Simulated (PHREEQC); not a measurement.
Predominance of Mn at 25 °C: total Mn 0.0001 mol/kgw, F 0.0057, in an inert sodium salt; pH is set by adding NaOH or an inert acid, and the ionic strength runs from 0.12 to 0.26 mol/kgw over the map. No CO2 enters from the air. The second axis is pe, inside the stability field of water, with full redox equilibrium. Solids allowed: Pyrochroite, Pyrolusite, Manganite, Hausmannite, Bixbyite. Others were left out.  Each point names the form that holds most of the Mn.

Equilibrium calculation in PHREEQC: ion-association model, wateq4f.dat.

Question: At pe = 2, how does the predominant form change with pH (grid from 1 to 13, step 1)?

Answer: Mn+2 at pH 1 to 8; Hausmannite (solid) at pH 9 to 12; Bixbyite (solid) at pH 13.

Question: At pe = 15.5, how does the predominant form change with pH (grid from 1 to 4, step 1)?

Answer: Mn+2 at pH 1 to 3; Pyrolusite (solid) at pH 4.

Phases and species missing from the database can't appear, and slow reactions may keep a real system off this map.
